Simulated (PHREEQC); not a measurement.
Synthetic water in mg/L, 25 °C, pH 6.11, pe 10.1:

```json
[
 {"constituent": "Na", "mg/L": "0.0186"},
 {"constituent": "K", "mg/L": "0.0349"},
 {"constituent": "Ca", "mg/L": "0.109"},
 {"constituent": "Mg", "mg/L": "0.0295"},
 {"constituent": "Cl", "mg/L": "0.204"},
 {"constituent": "S(6) as SO4", "mg/L": "0.12"},
 {"constituent": "Alkalinity as HCO3", "mg/L": "0.0724"},
 {"constituent": "Br", "mg/L": "0.00116"},
 {"constituent": "Sr", "mg/L": "0.0257"},
 {"constituent": "Ni", "mg/L": "0.00209"},
 {"constituent": "Ba", "mg/L": "0.00241"},
 {"constituent": "F", "mg/L": "0.00015"}
]
```

Valence states are taken as typed.

Model: ion-association model, wateq4f.dat, run in PHREEQC.

Each row changes one thing in this solution. Precipitation was switched off in this run.

```tsv
case	CO2 (mol/kgw)	HCO3- (mol/kgw)	CaSO4 (mol/kgw)	MgSO4 (mol/kgw)	CO3-2 (mol/kgw)	HSO4- (mol/kgw)	SI of Barite (BaSO4)	SI of Celestite (SrSO4)
as made	3.39e-6	1.95e-6	6.52e-10	3.42e-10	1.20e-10	9.29e-11	-3.71	-5.82
Ba from 0.00241 to 0.0012 mg/L	3.39e-6	1.95e-6	6.52e-10	3.42e-10	1.20e-10	9.29e-11	-4.01	-5.82
all concentrations times 3 at the same typed pH	7.49e-6	4.32e-6	5.70e-9	2.99e-9	2.68e-10	[?]	-2.76	-4.88
temperature from 25 to 40 °C at the same typed pH	2.96e-6	1.93e-6	7.44e-10	4.93e-10	1.51e-10	[?]	[?]	-5.76
Ca from 0.109 to 0.218 mg/L	3.39e-6	1.95e-6	[?]	3.40e-10	1.20e-10	9.26e-11	-3.71	-5.82
```

Question: Complete the blanks.

Answer: 
- all concentrations times 3 at the same typed pH, HSO4- (mol/kgw): 2.75e-10
- temperature from 25 to 40 °C at the same typed pH, HSO4- (mol/kgw): 1.31e-10
- temperature from 25 to 40 °C at the same typed pH, SI of Barite (BaSO4): -3.90
- Ca from 0.109 to 0.218 mg/L, CaSO4 (mol/kgw): 1.30e-9

Away from 25 °C the constants follow the database's enthalpies or fits; those with neither stay at their 25 °C values.
